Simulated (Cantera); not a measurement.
Input: 1 mol Si, 1.4 mol HBr, 0.69 mol N₂, equilibrated at 13000 Pa.

Equilibrium computed with Cantera from the NASA thermochemical tables; the gas is ideal and each condensed phase is pure. Candidate condensed phases: Br₂, Si, Si₃N₄; 28 gas species. N₂ is the only nitrogen source here; it is nearly inert below about 1500 K, so the nitride shown seldom forms there in practice. The tables' values for SiBr₃ are old estimates; treat these amounts as uncertain. Rates play no part. All values below are at 1350 K.

Base state: HBr 0.569, H₂ 0.220, SiBr₄ 0.101, N₂ 0.0939, SiBr₂ 0.00839, SiBr₃ 0.00503, Br 0.00152, SiHBr₃ 0.00137 (mole fractions); condensed: Si₃N₄(s).

Problem. What changes in the equilibrium state with this change: pressure from 13000 Pa to 1.10 Pa?

Solution. 
```csv
species,before,after
H₂,0.220,0.290
SiBr₂,0.00839,0.264
HBr,0.569,0.204
SiBr₄,0.101,2.60e-5
Br,0.00152,0.0513
N₂,0.0939,0.190
Si,<1e-9,1.63e-5
SiBr,2.69e-8,0.000295
"Si₃N₄(s), mol",0.280,0.176
```
The tables' values for SiBr₃, SiBr are old estimates; treat these amounts as uncertain.
